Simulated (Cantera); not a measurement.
Charge: 1 mol (CH₃)₂SiCl₂, 0.2 mol HCl, 1900 mol H₂.

Cantera equilibrium calculation (NASA polynomials, part measured and part estimated; ideal gas, pure solids and liquids). Candidate condensed phases: C, C₆H₆, C₇H₈, C₈H₁₈, Si, SiC; 109 gas species. The feed counts by its element totals alone. The tables' values for SiCl₃ are old estimates. Rates play no part.

Q: What condenses at these points (T in K, P in Pa): (1673, 3200); (1523, 240); (1873, 1300); (2123, 1300); (1973, 18000); (1923, 100); (2123, 100)?

A: 
```
T (K)  P in Pa  condensed phases  Si condensed (%)
-----  -------  ----------------  ----------------
1673      3200           C + SiC              99.9
1523       240           C + SiC             100.0
1873      1300               SiC              94.3
2123      1300          gas only               0.0
1973     18000               SiC              94.9
1923       100                 C               0.0
2123       100          gas only               0.0
```
